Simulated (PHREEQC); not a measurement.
PHREEQC input (ion-association model, wateq4f.dat):

```
SOLUTION 1
  temp 25
  units mol/kgw
  pH 7 charge
  F 0.143
  Cs 0.023
  Si 4.1e-05
END
```

Output:

```
Initial solution 1.

-----------------------------Solution composition------------------------------

	Elements           Molality       Moles

	Cs                2.300e-02   2.300e-02
	F                 1.430e-01   1.430e-01
	Si                4.100e-05   4.100e-05

----------------------------Description of solution----------------------------

                                       pH  =   2.517      Charge balance
                                       pe  =   4.000
                        Activity of water  =   0.997
                 Ionic strength (mol/kgw)  =   2.650e-02
                       Mass of water (kg)  =   1.000e+00
                 Total alkalinity (eq/kg)  =  -1.200e-01
                       Temperature (°C)  =  25.00
                  Electrical balance (eq)  =  -1.437e-18
 Percent error, 100*(Cat-|An|)/(Cat+|An|)  =  -0.00
                               Iterations  =  20
                                  Total H  = 1.111323e+02
                                  Total O  = 5.550622e+01

----------------------------Distribution of species----------------------------

                                               Log       Log       Log    mole V
   Species          Molality    Activity  Molality  Activity     Gamma  cm³/mol

   H+              3.460e-03   3.041e-03    -2.461    -2.517    -0.056      0.00
   OH-             3.857e-12   3.283e-12   -11.414   -11.484    -0.070     (0)
   H2O             5.551e+01   9.975e-01     1.744    -0.001     0.000     18.07
Cs            2.300e-02
   Cs+             2.300e-02   1.970e-02    -1.638    -1.706    -0.067     (0)
F             1.430e-01
   HF              7.820e-02   7.867e-02    -1.107    -1.104     0.003     (0)
   F-              2.026e-02   1.725e-02    -1.693    -1.763    -0.070     (0)
   H2F2            1.603e-02   1.613e-02    -1.795    -1.792     0.003     (0)
   HF2-            6.116e-03   5.207e-03    -2.214    -2.283    -0.070     (0)
   SiF6-2          4.100e-05   2.243e-05    -4.387    -4.649    -0.262     (0)
H(0)          1.302e-16
   H2              6.509e-17   6.549e-17   -16.187   -16.184     0.003     (0)
O(0)          0.000e+00
   O2              0.000e+00   0.000e+00   -60.017   -60.014     0.003     (0)
Si            4.100e-05
   SiF6-2          4.100e-05   2.243e-05    -4.387    -4.649    -0.262     (0)
   H4SiO4          6.471e-15   6.511e-15   -14.189   -14.186     0.003     (0)
   H3SiO4-         3.695e-22   3.156e-22   -21.432   -21.501    -0.068     (0)
   H2SiO4-2        1.278e-32   7.060e-33   -31.894   -32.151    -0.258     (0)

------------------------------Saturation indices-------------------------------

  Phase               SI** log IAP   log K(298 K,   1 atm)

  Chalcedony      -10.63    -14.18   -3.55  SiO2
  Cristobalite    -10.60    -14.18   -3.59  SiO2
  H2(g)           -13.03    -16.18   -3.15  H2
  H2O(g)           -1.51     -0.00    1.51  H2O
  O2(g)           -57.12    -60.01   -2.89  O2
  Quartz          -10.20    -14.18   -3.98  SiO2
  Silicagel       -11.17    -14.18   -3.02  SiO2
  SiO2(a)         -11.47    -14.18   -2.71  SiO2

**For a gas, SI = log10(fugacity). Fugacity = pressure * phi / 1 atm.
  For ideal gases, phi = 1.
```

No solid was allowed to form. wateq4f.dat counts part of the HF as a dimer, H2F2, which phreeqc.dat doesn't know; its constant is uncertain. SiF6-2 is the database's only silicon fluoride. Rows of some solids may be left out of the saturation table. The pe isn't typed and stays at its default of 4, so the indices of metals, sulfur and redox gases mean little.
